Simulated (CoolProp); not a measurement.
A single-stage vapour-compression cycle with the fluid: evaporating at 215.15 K (dew point), condensing at 255.15 K (bubble point), superheat 5 K, subcooling 8 K, compressor efficiency 0.7, no pressure losses. The same conditions are run with several fluids, on thermodynamics alone (safety and materials aside).

Computed with CoolProp (reference Helmholtz-energy equation of state of each fluid (R410A: Lemmon 2003; C3F8 (R218): Lemmon 2006; R1234yf: Lemmon 2022; ethylene: Smukala 2000; ethane: Bücker 2006; propylene: Lemmon 2013)). Blends and air are pseudo-pure fits.

Rank R410A, C3F8 (R218), R1234yf, ethylene, ethane, propylene by cooling COP, highest first.

R1234yf (3.40), propylene (3.38), R410A (3.31), C3F8 (R218) (3.26), ethane (3.18), ethylene (2.94)

```csv
fluid,pressure ratio,discharge temperature (K),refrigerating effect (kJ/kg),volumetric capacity (kJ/m³)
R410A,6.04,317.8,238,696
C3F8 (R218),6.36,261.7,84.9,310
R1234yf,6.89,282.4,161,241
ethylene,3.29,308.7,319,4550
ethane,3.67,301.1,364,2670
propylene,5.32,305.0,386,559
```
